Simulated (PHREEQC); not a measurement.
Predominance of As at 25 °C: total As 8e-06 mol/kgw, in an inert sodium salt; pH is set by adding NaOH or an inert acid, and the ionic strength runs from 0.010 to 0.15 mol/kgw over the map. No CO2 enters from the air. The second axis is pe, inside the stability field of water, with full redox equilibrium. Only these solids could form: Arsenolite, As_native.  Each point names the form that holds most of the As.

Equilibrium calculation in PHREEQC: ion-association model, wateq4f.dat.

Task: At pe = 8, how does the predominant form change with pH (grid from 1 to 12, step 1)?

Result: H3AsO3 (aq) at pH 1; H3AsO4 (aq) at pH 2; H2AsO4- at pH 3 to 7; HAsO4-2 at pH 8 to 11; AsO4-3 at pH 12.

Task: At pe = 12.5, how does the predominant form change with pH (grid from 1 to 7, step 1)?

Result: H3AsO4 (aq) at pH 1 to 2; H2AsO4- at pH 3 to 7.

Phases and species missing from the database can't appear, and slow reactions may keep a real system off this map.
